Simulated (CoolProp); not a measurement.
A single-stage vapour-compression cycle with the fluid: evaporating at 326.15 K (dew point), condensing at 385.15 K (bubble point), superheat 10 K, subcooling 8 K, compressor efficiency 0.65, no pressure losses. The same conditions are run with several fluids, on thermodynamics alone (safety and materials aside).

The numbers come from the reference Helmholtz-energy equation of state of each fluid (n-perfluorohexane: Gao 2022; cyclopentane: Gedanitz 2015; R1224YDZ: Akasaka 2023; neopentane: Lemmon 2006; acetone: Lemmon 2006; sulfur dioxide: Gao 2016) in CoolProp.

```
fluid              cooling COP  pressure ratio  discharge temperature (K)  refrigerating effect (kJ/kg)  volumetric capacity (kJ/m³)
-----------------  -----------  --------------  -------------------------  ----------------------------  ---------------------------
n-perfluorohexane         2.06            5.42                      385.1                          36.5                          408
cyclopentane              3.05            4.79                      405.0                           293                          872
R1224YDZ            (withheld)            4.12                      393.8                          92.9                         1970
neopentane                2.47            3.66                      385.1                           161                         1780
acetone                   3.13      (withheld)                 (withheld)                    (withheld)                          795
sulfur dioxide            2.79            3.86                      482.4                           255                         5980
```

### Question
Some entries are withheld; supply them.

### Answer

- R1224YDZ, cooling COP: 2.60
- acetone, pressure ratio: 5.50
- acetone, discharge temperature (K): 427.2
- acetone, refrigerating effect (kJ/kg): 402

The compression ends wet for: n-perfluorohexane; neopentane.
